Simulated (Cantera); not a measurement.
Source: NASA polynomial tables (part measured, part estimated), evaluated in Cantera. Values are per mole of reaction as written; species without (g) are pure solids or liquids, kept so even where they would boil at 1 bar.

**Question.** Between 423 and 1773 K, where is each reaction favourable under standard conditions?
- 4 CrN + O(g) → 2 Cr2N + N2O(g)

**Answer.** 
- 4 CrN + O(g) → 2 Cr2N + N2O(g): ΔG° is 35 kJ at 423 K and 9 kJ at 1773 K; it stays positive (K < 1). ΔH° is 53 kJ and ΔS° 25 J/K at 1773 K.
